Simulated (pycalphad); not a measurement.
Computed with pycalphad from the COST 507 light-alloy database (1999), at 1 atm. No gas phase is included, though pure Mg would boil below 1650 K. These are 1990s assessments: newer ones move some temperatures and phases. Kinetics are ignored, which matters at the lower temperatures.

Question: How does the equilibrium phase assembly of Mg-11.51Si-1.429Cu (wt.%) change on cooling from 1650 K to 350 K?

Answer: 
```
T (K)           phases above          phases below
------  --------------------  --------------------
1162.5                liquid        liquid + MG2SI
906.0         liquid + MG2SI  hcp + liquid + MG2SI
751.5   hcp + liquid + MG2SI   CUMG2 + hcp + MG2SI
```
Changes were sought between steps of 50 K, so a narrower field can be missed.

Database names, with the compositions (at.%) that they take in these runs: MG2SI: Mg 67 Si 33; CUMG2: Mg 67 Cu 33.
